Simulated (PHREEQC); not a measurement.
PHREEQC input (ion-association model, phreeqc.dat):

```
SOLUTION 1
  temp 25
  units mmol/kgw
  pH 7 charge
  Cl 84
  Fe(2) 42
END
```

Output:

```
Initial solution 1.

-----------------------------Solution composition------------------------------

	Elements           Molality       Moles

	Cl                8.400e-02   8.400e-02
	Fe(2)             4.200e-02   4.200e-02

----------------------------Description of solution----------------------------

                                       pH  =   5.646      Charge balance
                                       pe  =   4.000
    Specific Conductance (µS/cm,  25°C)  = 8090
                        Density (g/cm³)  =   1.00170
                               Volume (L)  =   1.00362
                        Activity of water  =   0.998
                 Ionic strength (mol/kgw)  =   1.226e-01
                       Mass of water (kg)  =   1.000e+00
                 Total alkalinity (eq/kg)  =   2.574e-12
                       Temperature (°C)  =  25.00
                  Electrical balance (eq)  =   3.261e-10
 Percent error, 100*(Cat-|An|)/(Cat+|An|)  =   0.00
                               Iterations  =   5
                                  Total H  = 1.110124e+02
                                  Total O  = 5.550622e+01

----------------------------Distribution of species----------------------------

                                               Log       Log       Log    mole V
   Species          Molality    Activity  Molality  Activity     Gamma  cm³/mol

   H+              2.767e-06   2.260e-06    -5.558    -5.646    -0.088      0.00
   OH-             5.991e-09   4.468e-09    -8.223    -8.350    -0.127     -3.67
   H2O             5.551e+01   9.979e-01     1.744    -0.001     0.000     18.07
Cl            8.400e-02
   Cl-             8.231e-02   6.188e-02    -1.085    -1.208    -0.124     18.37
   FeCl+           1.690e-03   1.301e-03    -2.772    -2.886    -0.114     (0)
Fe(2)         4.200e-02
   Fe+2            4.031e-02   1.523e-02    -1.395    -1.817    -0.423    -21.40
   FeCl+           1.690e-03   1.301e-03    -2.772    -2.886    -0.114     (0)
   FeOH+           2.761e-06   2.126e-06    -5.559    -5.672    -0.113     (0)
   Fe(OH)2         7.767e-12   7.989e-12   -11.110   -11.097     0.012     (0)
   Fe(OH)3-        1.701e-16   1.310e-16   -15.769   -15.883    -0.113     (0)
H(0)          7.033e-23
   H2              3.517e-23   3.617e-23   -22.454   -22.442     0.012     28.61
O(0)          0.000e+00
   O2              0.000e+00   0.000e+00   -47.511   -47.499     0.012     30.40

------------------------------Saturation indices-------------------------------

  Phase               SI** log IAP   log K(298 K,   1 atm)

  H2(g)           -19.34    -22.44   -3.10  H2
  H2O(g)           -1.50     -0.00    1.50  H2O
  O2(g)           -44.61    -47.50   -2.89  O2

**For a gas, SI = log10(fugacity). Fugacity = pressure * phi / 1 atm.
  For ideal gases, phi = 1.
```

This is a speciation only: nothing precipitates in the calculation. Rows of some solids may be left out of the saturation table. The pe isn't typed and stays at its default of 4, so the indices of metals, sulfur and redox gases mean little.
